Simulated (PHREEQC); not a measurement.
Part of a PHREEQC output (ion-association model, phreeqc.dat) (species under 1e-09 mol/kgw left out):

```
Initial solution 1.

-----------------------------Solution composition------------------------------

	Elements           Molality       Moles

	P                 1.400e-03   1.400e-03

----------------------------Description of solution----------------------------

                                       pH  =   2.942      Charge balance
                                       pe  =   4.000
    Specific Conductance (µS/cm,  35°C)  = 544
                        Density (g/cm³)  =   0.99412
                               Volume (L)  =   1.00606
                        Activity of water  =   1.000
                 Ionic strength (mol/kgw)  =   1.185e-03
                       Mass of water (kg)  =   1.000e+00
                 Total alkalinity (eq/kg)  =  -1.400e-03
                       Temperature (°C)  =  35.00
                  Electrical balance (eq)  =   4.202e-19
 Percent error, 100*(Cat-|An|)/(Cat+|An|)  =   0.00
                               Iterations  =   8
                                  Total H  = 1.110166e+02
                                  Total O  = 5.551182e+01

----------------------------Distribution of species----------------------------

                                               Log       Log       Log    mole V
   Species          Molality    Activity  Molality  Activity     Gamma  cm³/mol

   H+              1.185e-03   1.142e-03    -2.926    -2.942    -0.016      0.00
   H2O             5.551e+01   1.000e+00     1.744    -0.000     0.000     18.12
P             1.400e-03
   H2PO4-          1.185e-03   1.140e-03    -2.926    -2.943    -0.017     32.96
   H3PO4           2.150e-04   2.150e-04    -3.668    -3.668     0.000     47.88
   HPO4-2          7.648e-08   6.544e-08    -7.116    -7.184    -0.068      6.32

------------------------------Saturation indices-------------------------------

  Phase               SI** log IAP   log K(308 K,   1 atm)

  H2(g)           -13.96    -17.08   -3.12  H2
  H2O(g)           -1.26     -0.00    1.26  H2O
  O2(g)           -52.15    -55.10   -2.96  O2

**For a gas, SI = log10(fugacity). Fugacity = pressure * phi / 1 atm.
  For ideal gases, phi = 1.
```

What share of the P does its main species hold, and what mean charge does dissolved P carry?

H2PO4- holds 85 % of the P; over all its species the charge per P is -0.85.

This is a speciation only: nothing precipitates in the calculation. Rows of some solids may be left out of the saturation table. The pe isn't typed and stays at its default of 4, so the indices of metals, sulfur and redox gases mean little. Solids whose constants lack an enthalpy keep their 25 °C log K in the table.
